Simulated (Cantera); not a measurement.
An isothermal, constant-pressure homogeneous reactor starts with C₂H₆ : O₂ : N₂ = 0.0038 : 0.012 : 1 (molar parts), equivalence ratio 1.1, at 1525 K and 750 Torr.

Cantera simulation using GRI-Mech 3.0 (53 species, 325 reactions); the numbers are that mechanism's predictions, not measurements.

One state of this run: x C₂H₆ = <1e-12; x O₂ = 0.00205; x CH₂O = 3.68e-11; x C₂H = <1e-12; x H₂O₂ = 6.27e-8; x NO = 8.49e-6. x: mole fraction; the columns are a selection and need not sum to one.

### Question
Which value of t (s) does it belong to?
(A) 8.41
(B) 0.786
(C) 0.000642
(D) 0.0735

### Answer
C, 0.000642
